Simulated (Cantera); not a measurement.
What does this Cantera script print?

```python
import numpy as np
import cantera as ct

gas_names = """
    C CCL CCL2 CCL3 CCL4 CH CHCL CHCL3 CH2 CH2CL2 CH3 CH3CL CH4 C2 C2CL2 C2CL4 C2CL6 C2H C2HCL
    C2H2,acetylene C2H2,vinylidene C2H3,vinyl C2H4 C2H5 C2H6 C3 C3H3,propargyl C3H4,allene C3H4,propyne
    C3H4,cyclo- C3H5,allyl C3H6,propylene C3H6,cyclo- C3H7,n-propyl C3H7,i-propyl C3H8 C4 C4H2
    C4H4,1,3-cyclo- C4H6,butadiene C4H6,2-butyne C4H6,cyclo- C4H8,1-butene C4H8,cis2-buten
    C4H8,tr2-butene C4H8,isobutene C4H8,cyclo- C4H9,n-butyl C4H9,i-butyl C4H9,s-butyl C4H9,t-butyl
    C4H10,isobutane C4H10,n-butane C5 C5H6,1,3cyclo- C5H8,cyclo- C5H10,1-pentene C5H10,cyclo-
    C5H11,pentyl C5H11,t-pentyl C5H12,n-pentane C5H12,i-pentane CH3C(CH3)2CH3 C6H2 C6H5,phenyl C6H6
    C6H10,cyclo- C6H12,1-hexene C6H12,cyclo- C6H13,n-hexyl C7H7,benzyl C7H8 C7H14,1-heptene
    C7H15,n-heptyl C7H16,n-heptane C8H8,styrene C8H10,ethylbenz C8H16,1-octene C8H17,n-octyl
    C8H18,isooctane C8H18,n-octane C9H19,n-nonyl C10H8,naphthale C10H21,n-decyl C12H9,o-bipheny
    C12H10,bipheny CL CL2 H HCL H2 Si SiC SiC2 SiC4H12 SiCL SiCL2 SiCL3 SiCL4 SiH SiHCL3 SiH2 SiH2CL2
    SiH3 SiH3CL SiH4 Si2 Si2C Si3
""".split()
cond_names = """
    C(gr) C6H6(L) C7H8(L) C8H18(L),n-octa Si(cr) Si(L) SiC(b)
""".split()


def load(file, names, dense=False):
    # The tables refer to 1 bar. Condensed volumes are neglected.
    table = {s.name: s for s in ct.Species.list_from_file(file)}
    out = []
    for n in names:
        d = dict(table[n].input_data)
        d["thermo"] = dict(d["thermo"], **{"reference-pressure": 1e5})
        if dense:
            d["equation-of-state"] = {"model": "constant-volume", "density": "1e6 g/cm^3"}
        out.append(ct.Species.from_dict(d))
    return out


gas = ct.Solution(thermo="ideal-gas", species=load("nasa_gas.yaml", gas_names))
cond = {s.name: ct.Solution(thermo="fixed-stoichiometry", species=[s], name=s.name)
        for s in load("nasa_condensed.yaml", cond_names, dense=True)}
atoms = {
    'CH3SiCl3': {'C': 1, 'H': 3, 'Si': 1, 'CL': 3},
    'CH4': {'C': 1, 'H': 4},
    'H2': {'H': 2},
}
top_T = {'C(gr)': 4500, 'SiC(b)': 3050}  # K; cautious upper limits of use, not melting points


def equilibrate(T, P, feed):
    n = {}
    for name, mol in feed.items():
        for a, k in atoms[name].items():
            n[a] = n.get(a, 0.0) + k * mol
    gas.TPX = T, P, n
    mass = sum(n.values()) * gas.mean_molecular_weight
    gas.equilibrate("TP")
    valid = [c for c in cond.values() if c.min_temp <= T <= top_T.get(c.name, c.max_temp)]
    mix = ct.Mixture([(gas, mass / gas.mean_molecular_weight)] + [(c, 0.0) for c in valid])
    mix.T, mix.P = T, P
    mix.equilibrate("TP", solver="vcs", rtol=1e-11, max_steps=5000)
    return mix


results = []
feed = {'CH3SiCl3': 1, 'CH4': 0.083, 'H2': 81}  # mol
T = 1850  # K
P = 43000  # Pa
mix = equilibrate(T, P, feed)
results.append((T, P, feed, dict(zip(mix.species_names, mix.species_moles))))
print(gas.report(threshold=0.001))
for i in range(1, mix.n_phases):
    print(f"{mix.phase(i).name:16s} {mix.phase_moles(i):12.5e} mol")
```

Output:

```
       temperature   1850 K
          pressure   43000 Pa
           density   0.0091015 kg/m^3
  mean mol. weight   3.2557 kg/kmol
   phase of matter   gas

                          1 kg             1 kmol
                     ---------------   ---------------
          enthalpy        1.3795e+07        4.4911e+07  J
   internal energy          9.07e+06         2.953e+07  J
           entropy             60298        1.9631e+05  J/K
    Gibbs function       -9.7756e+07       -3.1827e+08  J
 heat capacity c_p             10367             33753  J/K
 heat capacity c_v            7813.3             25438  J/K

                      mass frac. Y      mole frac. X     chem. pot. / RT
                     ---------------   ---------------   ---------------
               HCL           0.39625          0.035385           -36.244
                H2            0.5964           0.96315           -20.116
     [ +107 minor]         0.0073572         0.0014652

C(gr)             2.77762e-02 mol
Si(L)             0.00000e+00 mol
SiC(b)            9.90140e-01 mol
```

Equilibrium computed with Cantera from the NASA thermochemical tables; the gas is ideal and each condensed phase is pure. The feed counts by its element totals alone.
